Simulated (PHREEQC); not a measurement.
PHREEQC input (Pitzer model, pitzer.dat):

```
SOLUTION 1
  temp 42
  units mol/kgw
  pH 7 charge
  Cl 2.5
  Na 2.5
END
```

Output (species under 1e-12 mol/kgw left out):

```
Initial solution 1.

-----------------------------Solution composition------------------------------

	Elements           Molality       Moles

	Cl                2.500e+00   2.500e+00
	Na                2.500e+00   2.500e+00

----------------------------Description of solution----------------------------

                                       pH  =   6.492      Charge balance
                                       pe  =   4.000
    Specific Conductance (µS/cm,  42°C)  = 215662
                        Density (g/cm³)  =   1.08129
                               Volume (L)  =   1.05995
                        Activity of water  =   0.912
                 Ionic strength (mol/kgw)  =   2.500e+00
                       Mass of water (kg)  =   1.000e+00
                 Total alkalinity (eq/kg)  =   3.101e-16
                       Temperature (°C)  =  42.00
                  Electrical balance (eq)  =   1.161e-14
 Percent error, 100*(Cat-|An|)/(Cat+|An|)  =   0.00
                               Iterations  =   7
                         Gamma iterations  =   4
                      Osmotic coefficient  =   1.02355
                         Density of water  =   0.99143
                                  Total H  = 1.110124e+02
                                  Total O  = 5.550622e+01

----------------------------Distribution of species----------------------------

                                                    MacInnes  MacInnes
                                MacInnes       Log       Log       Log    mole V
   Species          Molality    Activity  Molality  Activity     Gamma  cm³/mol

   OH-             2.086e-07   9.452e-08    -6.681    -7.024    -0.344      0.66
   H+              2.086e-07   3.218e-07    -6.681    -6.492     0.188      0.00
   H2O             5.551e+01   9.119e-01     1.744    -0.040     0.000     18.17
Cl            2.500e+00
   Cl-             2.500e+00   1.448e+00     0.398     0.161    -0.237     19.75
Na            2.500e+00
   Na+             2.500e+00   2.105e+00     0.398     0.323    -0.075      0.77

------------------------------Saturation indices-------------------------------

  Phase               SI** log IAP   log K(315 K,   1 atm)

  H2O(g)           -1.13     -0.04    1.09  H2O
  Halite           -1.12      0.48    1.61  NaCl

**For a gas, SI = log10(fugacity). Fugacity = pressure * phi / 1 atm.
  For ideal gases, phi = 1.
```

No solid was allowed to form. At this temperature some constants are extrapolated from 25 °C, and those without enthalpy data are left unchanged. Rows of some solids may be left out of the saturation table. The pe isn't typed and stays at its default of 4, so the indices of metals, sulfur and redox gases mean little. Solids whose constants lack an enthalpy keep their 25 °C log K in the table.
